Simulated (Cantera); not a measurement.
## Ignition delay

Mixture: C₂H₄ : O₂ : N₂ = 1 : 3.61 : 13.6 (molar parts), equivalence ratio 0.83, at 4.93 atm, adiabatic and at constant pressure. Ignition delay is the time to a rise of 400 K.

Detailed kinetics in Cantera: GRI-Mech 3.0 (53 species, 325 reactions). GRI-Mech 3.0 was tuned for natural gas; its chemistry of ethylene as a main component is partial and can be far from experiment.

```tsv
T0 (K)	delay (ms)
1050	42.1
1150	2.75
1250	0.219
1350	0.0322
1450	0.0124
1550	0.00698
1650	0.00459
1750	0.00327
```

```yaml
apparent activation energy between 1550 and 1750 K: 85 kJ/mol
```
